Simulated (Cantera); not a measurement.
A freely propagating, adiabatic, planar premixed flame of C₂H₆ : O₂ : N₂ = 1 : 4.73 : 17.8 (molar parts), unburnt at 450 K and 1950 Torr; mixture-averaged transport, grid criteria slope 0.08 and curve 0.16, no radiation.

Model: GRI-Mech 3.0 (53 species, 325 reactions), integrated in Cantera. Burning velocities carry a grid error of a few per cent, more on coarse grids.

Problem. Predict: laminar burning velocity; thermal thickness; peak x(O); peak x(C₂H); peak x(C₂H₂).

Solution. 
```
Property                     Result
------------------------  ---------
laminar burning velocity  43.7 cm/s
thermal thickness          0.193 mm
peak x(O)                   0.00276
peak x(C₂H)                 2.35e-7
peak x(C₂H₂)               0.000276
```
